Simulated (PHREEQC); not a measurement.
Consider water at 25 °C with 0.026 mol/kgw Cu(NO3)2, 6.4e-05 mol/kgw H2SO4 and 0.29 mol/kgw H3BO3. Closed to the air; pH follows from the charge balance.

The numbers come from PHREEQC with the ion-association model, wateq4f.dat.

Problem. Give the saturation index SI = log(IAP/K) of Cu(OH)2 (Cu(OH)2), Tenorite (CuO), Cu2(OH)3NO3 (Cu2(OH)3NO3), Chalcanthite (CuSO4:5H2O), Antlerite (Cu3(OH)4SO4), Brochantite (Cu4(OH)6SO4), before anything precipitates. Which could form?

Solution. Cu(OH)2 -2.69; Tenorite -1.67; Cu2(OH)3NO3 -2.69; Chalcanthite -4.19; Antlerite -3.22; Brochantite -4.32. All of them are undersaturated. (pH 3.95.)

A positive SI says that a solid can form, not how fast.
